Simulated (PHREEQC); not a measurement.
Solution (25 °C): 4.4 mol/kgw KCl, 0.09 mol/kgw H3BO3 and 0.052 mol/kgw KBr. Closed to the air; pH follows from the charge balance.

Computed with PHREEQC (Pitzer model, pitzer.dat).

| quantity | before | after |
|---|---|---|
| pH | 4.82 | 5.05 |
| B(OH)4- (mol/kgw) | 6.83e-6 | 7.26e-6 |
| B3O3(OH)4- (mol/kgw) | 1.88e-6 | 3.16e-6 |
| SI of Boric_acid,s (B(OH)3) | -1.21 | -1.02 |
| SI of KB5O8:4H2O (KB5O8:4H2O) | -5.43 | -6.25 |

Task: Which change was made?
A. diluted 100-fold with water
B. 0.84 mol/kgw NaCl added
C. KCl left out
D. diluted 10-fold with water
E. H3BO3 from 0.09 to 0.018 mol/kgw

Result: C, KCl left out

No solid was allowed to form. In brines, pH and single-ion activities rest on the MacInnes convention.
